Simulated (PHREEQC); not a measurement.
Predominance of Mn at 25 °C: total Mn 2e-07 mol/kgw, S(6) 0.018, in an inert sodium salt; pH is set by adding NaOH or an inert acid, and the ionic strength runs from 0.17 to 0.31 mol/kgw over the map. No CO2 enters from the air. The second axis is pe, inside the stability field of water, with full redox equilibrium; S(-2) is shut off. Solids allowed: Pyrochroite, Pyrolusite, Manganite, Hausmannite, Bixbyite. Others were left out.  Each point names the form that holds most of the Mn.

The numbers come from PHREEQC with the ion-association model, wateq4f.dat.

Task: At pe = -8.5, how does the predominant form change with pH (grid from 9 to 13, step 1)?

Result: Mn+2 at pH 9 to 10; MnOH+ at pH 11; Pyrochroite (solid) at pH 12; Mn(OH)3- at pH 13.

Task: At pe = 9.5, how does the predominant form change with pH (grid from 1 to 10, step 1)?

Result: Mn+2 at pH 1 to 7; Pyrolusite (solid) at pH 8 to 10.

Phases and species missing from the database can't appear, and slow reactions may keep a real system off this map.
